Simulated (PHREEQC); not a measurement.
PHREEQC input (ion-association model, phreeqc.dat):

```
SOLUTION 1
  temp 25
  units mmol/kgw
  pH 7 charge
  C(4) 0.26
  Na 0.52
END
USE solution 1
INCREMENTAL_REACTIONS true
KINETICS 1
  Pyrite
    -m0 0.44
    -parms -0.3 0.67 0.5 -0.11
  -steps 125000 125000 125000 125000 125000 125000 125000 125000 125000 125000 125000 125000 125000 125000 125000 125000
  -cvode true
EQUILIBRIUM_PHASES 1
  O2(g) -0.68 10
SELECTED_OUTPUT 1
  -reset false
  -pH true
  -pe true
  -ionic_strength true
  -water true
  -kinetic_reactants Pyrite
  -totals C Fe Na S C(-4) C(4) Fe(2) Fe(3) S(-2) S(6)
  -molalities H+ Na+ Fe+2 CO3-2 SO4-2 OH- O2 HCO3- CO2 (CO2)2
    HSO4- S-2 HS- H2S NaOH NaCO3- NaHCO3 NaSO4- FeOH+ Fe(OH)3-
    FeCO3 FeHCO3+ FeSO4 FeHSO4+ Fe(HS)2 Fe(HS)3- Fe+3 FeOH+2 Fe(OH)2+ Fe(OH)3
    Fe(OH)4- Fe(OH)2 Fe2(OH)2+4 Fe3(OH)4+5 FeSO4+ FeHSO4+2 Fe(SO4)2-
  -saturation_indices Pyrite Hematite
PRINT
  -reset false
END
```

Selected output (columns that matter, 11 of 16 rows; time (s) added in front):

```
time (s)	pH	mu	Fe	S	m_H+	m_Na+	m_CO3-2	m_SO4-2	m_OH-	m_HCO3-	si_Pyrite	si_Hematite	k_Pyrite	dk_Pyrite
125000	9.6151	0.00063597	3.581e-05	7.162e-05	2.4936e-10	0.00051939	4.5113e-05	7.1454e-05	4.2942e-05	0.00021433	-250.03	18.861	0.43996	-3.581e-05
375000	7.0643	0.00072051	8.3593e-05	0.00016719	8.8805e-08	0.00051955	1.3013e-07	0.0001668	1.2099e-07	0.00021867	-238.27	20.511	0.43992	-1.9189e-05
500000	6.6984	0.0007812	0.00010013	0.00020025	2.0641e-07	0.00051949	4.6547e-08	0.00019979	5.2178e-08	0.00018095	-236.76	20.296	0.4399	-1.6533e-05
625000	6.4364	0.00083643	0.00011543	0.00023085	3.7771e-07	0.00051943	2.042e-08	0.00023032	2.8572e-08	0.00014467	-235.71	20.061	0.43988	-1.53e-05
875000	5.9607	0.00093615	0.00014334	0.00028668	1.1313e-06	0.00051933	3.6522e-09	0.000286	9.5733e-09	7.6959e-05	-233.93	19.456	0.43986	-1.3539e-05
1.125e+06	5.2885	0.0010284	0.00016767	0.00033534	5.3271e-06	0.00051924	2.1671e-10	0.00033443	2.0392e-09	2.1372e-05	-231.68	18.308	0.43983	-1.1656e-05
1.25e+06	4.839	0.0010824	0.00017812	0.00035625	1.5007e-05	0.0005192	2.8982e-11	0.00035495	7.251e-10	8.0247e-06	-230.27	17.447	0.43982	-1.0452e-05
1.375e+06	4.5434	0.0011424	0.00018761	0.00037522	2.9663e-05	0.00051916	7.5745e-12	0.00037323	3.6752e-10	4.1302e-06	-229.34	16.864	0.43981	-9.4875e-06
1.625e+06	4.2396	0.0012588	0.00020517	0.00041034	5.9812e-05	0.0005191	1.8974e-12	0.0004064	1.829e-10	2.0718e-06	-228.36	16.254	0.43979	-8.6126e-06
1.875e+06	4.0712	0.0013685	0.00022175	0.00044351	8.8266e-05	0.00051904	8.8157e-13	0.000437	1.2432e-10	1.4118e-06	-227.8	15.912	0.43978	-8.2021e-06
2e+06	4.0093	0.0014213	0.00022981	0.00045963	0.00010187	0.00051901	6.6518e-13	0.00045162	1.0788e-10	1.2259e-06	-227.59	15.784	0.43977	-8.0608e-06
```

Along this series the solution becomes supersaturated in solids that the run did not let form, among them Hematite.
